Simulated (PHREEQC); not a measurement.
Copper plating or etch bath: speciation

Make-up at 15 °C: 6 mmol/kgw CuSO4, 0.81 mmol/kgw H2SO4 and 0.84 mmol/kgw Na2SO4. Closed to the air; pH follows from the charge balance.

All values are PHREEQC results (ion-association model, wateq4f.dat), not measurements.

Task: Give the saturation index SI = log(IAP/K) of Tenorite (CuO), Cu(OH)2 (Cu(OH)2), Chalcanthite (CuSO4:5H2O), before anything precipitates. Which could form?

Result: Tenorite -4.71; Cu(OH)2 -5.73; Chalcanthite -2.40. All of them are undersaturated. (pH 2.94.)
